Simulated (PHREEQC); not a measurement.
Predominance of Fe at 10 °C: total Fe 6e-05 mol/kgw, in an inert sodium salt; pH is set by adding NaOH or an inert acid, and the ionic strength runs from 0.0012 to 0.13 mol/kgw over the map. No CO2 enters from the air. The second axis is log10 of total F in mol/kgw; Fe is present as Fe(3), under 0.21 atm of O2. Solids allowed: Goethite. Others were left out.  Each point names the form that holds most of the Fe.

Model: ion-association model, wateq4f.dat, run in PHREEQC.

```
log total F | pH from 1 to 13 in steps of 0.75
  -2.6 | 3  4  4  1  1  1  1  1  1  1  1  1  1  1  1  1  1
 -3.02 | 3  3  1  1  1  1  1  1  1  1  1  1  1  1  1  1  1
 -3.43 | 3  3  1  1  1  1  1  1  1  1  1  1  1  1  1  1  1
 -3.85 | 2  1  1  1  1  1  1  1  1  1  1  1  1  1  1  1  1
 -4.27 | 2  1  1  1  1  1  1  1  1  1  1  1  1  1  1  1  1
 -4.68 | 2  1  1  1  1  1  1  1  1  1  1  1  1  1  1  1  1
  -5.1 | 2  1  1  1  1  1  1  1  1  1  1  1  1  1  1  1  1
 -5.52 | 2  1  1  1  1  1  1  1  1  1  1  1  1  1  1  1  1
 -5.93 | 2  1  1  1  1  1  1  1  1  1  1  1  1  1  1  1  1
 -6.35 | 2  1  1  1  1  1  1  1  1  1  1  1  1  1  1  1  1
 -6.77 | 2  1  1  1  1  1  1  1  1  1  1  1  1  1  1  1  1
 -7.18 | 2  1  1  1  1  1  1  1  1  1  1  1  1  1  1  1  1
  -7.6 | 2  1  1  1  1  1  1  1  1  1  1  1  1  1  1  1  1
```

Key: 1 = Goethite (solid), 2 = Fe+3, 3 = FeF+2, 4 = FeF2+.

Phases and species missing from the database can't appear, and slow reactions may keep a real system off this map. At this temperature some constants are extrapolated from 25 °C, and those without enthalpy data are left unchanged. Fluoro complexes past AlF4- and FeF3 are missing from the database.
